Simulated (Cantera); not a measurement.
Gas-phase reforming

An isothermal, constant-pressure homogeneous reactor starts with 60.9 % CH₄, 33.5 % CO₂, 5.24 % H₂, 0.335 % N₂, at 1750 K and 0.132 atm.

Cantera simulation using GRI-Mech 3.0 (53 species, 325 reactions); the numbers are that mechanism's predictions, not measurements. GRI-Mech 3.0 stops at C3 and has no aromatics, soot or wall deposition, so with more carbon than oxygen in the feed, carbon stays in small species such as C2H2 where larger ones or solid carbon would form.

```
t (s)      x CH₄    x CO₂    x H₂   x HO₂       x H   x CH₂CO    x HCO
--------  ------  -------  ------  ------  --------  --------  -------
0.000300   0.605    0.335  0.0542  <1e-12   1.32e-5  2.84e-10  7.27e-9
0.000590   0.598    0.333  0.0585  <1e-12   2.54e-5   3.99e-9  5.51e-8
0.00116    0.572    0.329  0.0770  <1e-12   5.06e-5   5.83e-8  2.03e-7
0.00228    0.499    0.314   0.134  <1e-12   9.52e-5   7.82e-7  2.94e-7
0.00448    0.388    0.283   0.230  <1e-12  0.000144   5.68e-6  2.17e-7
0.00881    0.276    0.241   0.321  <1e-12  0.000193   1.71e-5  1.39e-7
0.0173     0.177    0.187   0.383  <1e-12  0.000241   3.38e-5  8.32e-8
0.0341    0.0977    0.118   0.408  <1e-12  0.000290   5.80e-5  4.55e-8
0.0669    0.0464   0.0529   0.408  <1e-12  0.000351   8.22e-5  2.58e-8
0.132     0.0237   0.0241   0.422  <1e-12  0.000418   8.08e-5  1.90e-8
0.259     0.0173   0.0186   0.452  <1e-12  0.000447   5.79e-5  1.65e-8
0.509     0.0141   0.0140   0.487  <1e-12  0.000458   3.45e-5  1.51e-8
1.00      0.0106  0.00896   0.522  <1e-12  0.000469   1.72e-5  1.45e-8
```
x: mole fraction; the columns are a selection and need not sum to one.

Equilibrium at this temperature and pressure: CH₄ 0.00131, CO₂ 4.99e-8, H₂ 0.581, HO₂ <1e-12, H 0.000489, CH₂CO 8.12e-8, HCO 1.54e-8 (gas phase only).
